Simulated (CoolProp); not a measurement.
A single-stage vapour-compression cycle with the fluid: evaporating at 205.15 K (dew point), condensing at 254.15 K (bubble point), superheat 8 K, subcooling 5 K, compressor efficiency 0.9, no pressure losses. The same conditions are run with several fluids, on thermodynamics alone (safety and materials aside).

The numbers come from the reference Helmholtz-energy equation of state of each fluid (CH2F2 (R32): Tillner-Roth 1997; R1234yf: Lemmon 2022; C2F6 (R116): Lemmon 2006; propane: Lemmon 2009; R22: Kamei 1995; ammonia: Gao 2020) in CoolProp.

**Question.** Rank CH2F2 (R32), R1234yf, C2F6 (R116), propane, R22, ammonia by cooling COP, highest first.

**Answer.** propane (3.21), R1234yf (3.19), R22 (3.14), CH2F2 (R32) (3.01), ammonia (2.88), C2F6 (R116) (2.78)

```csv
fluid,pressure ratio,discharge temperature (K),refrigerating effect (kJ/kg),volumetric capacity (kJ/m³)
CH2F2 (R32),10.3,354.0,335,409
R1234yf,12.4,277.9,154,127
C2F6 (R116),6.38,264.3,71.6,999
propane,9.24,293.8,363,251
R22,11.0,323.8,207,237
ammonia,15.8,423.7,1290,157
```
